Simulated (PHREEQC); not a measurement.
A solution holds 0.0039 mol CaSO4, 0.0019 mol NaI and 0.14 mol MgSO4 per kg of water, at 10 °C. Closed to the air; pH follows from the charge balance.

Model: ion-association model, wateq4f.dat, run in PHREEQC.

No solid was allowed to form.

**Question.** Predict the ionic strength.

**Answer.** ionic strength 0.303 mol/kgw.

**Question.** In which forms is Na present?

**Answer.** Na+ 92 %, NaSO4- 8.1 % of the Na.

Complexes and solids missing from the database can't appear. Constants without temperature data keep their 25 °C values here.
